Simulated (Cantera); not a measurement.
An adiabatic, constant-volume homogeneous reactor starts with C2H4 : O2 : N2 = 1 : 2.5 : 9.4 (molar parts), equivalence ratio 1.2, at 1123 K and 1130 Torr.

Detailed kinetics in Cantera: GRI-Mech 3.0 (53 species, 325 reactions). GRI-Mech 3.0 was tuned for natural gas; its chemistry of ethylene as a main component is partial and can be far from experiment.

Q: Predict: time of steepest temperature rise; temperature at 8.00 s; equilibrium temperature; x(O2) at 8.00 s; x(NO) at 8.00 s; x(CH2O) at 8.00 s.

A: 
| Quantity | Value |
|---|---|
| time of steepest temperature rise | 4.39 ms |
| temperature at 8.00 s | 2993 K |
| equilibrium temperature | 2993 K |
| x(O2) at 8.00 s | 0.0101 (gas-phase equilibrium 0.0101) |
| x(NO) at 8.00 s | 0.00963 (gas-phase equilibrium 0.00963) |
| x(CH2O) at 8.00 s | 3.46e-9 (gas-phase equilibrium 3.46e-9) |
